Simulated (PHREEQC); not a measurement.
Predominance of As at 40 °C: total As 0.002 mol/kgw, Cl 0.0032, in an inert sodium salt; pH is set by adding NaOH or an inert acid, and the ionic strength runs from 0.026 to 0.48 mol/kgw over the map. No CO2 enters from the air. The second axis is pe, inside the stability field of water, with full redox equilibrium. Solids allowed: Arsenolite, As_native. Others were left out.  Each point names the form that holds most of the As.

All values are PHREEQC results (ion-association model, wateq4f.dat), not measurements.

At pe = 8, how does the predominant form change with pH (grid from 1 to 11, step 1)?

H3AsO3 (aq) at pH 1; H3AsO4 (aq) at pH 2; H2AsO4- at pH 3 to 6; HAsO4-2 at pH 7 to 11.

At pe = -5.5, how does the predominant form change with pH (grid from 6 to 13, step 1)?

As_native (solid) at pH 6 to 8; H2AsO3- at pH 9; HAsO4-2 at pH 10 to 11; AsO4-3 at pH 12 to 13.

Phases and species missing from the database can't appear, and slow reactions may keep a real system off this map. At this temperature some constants are extrapolated from 25 °C, and those without enthalpy data are left unchanged. Bromine and chlorine redox is not in the database.
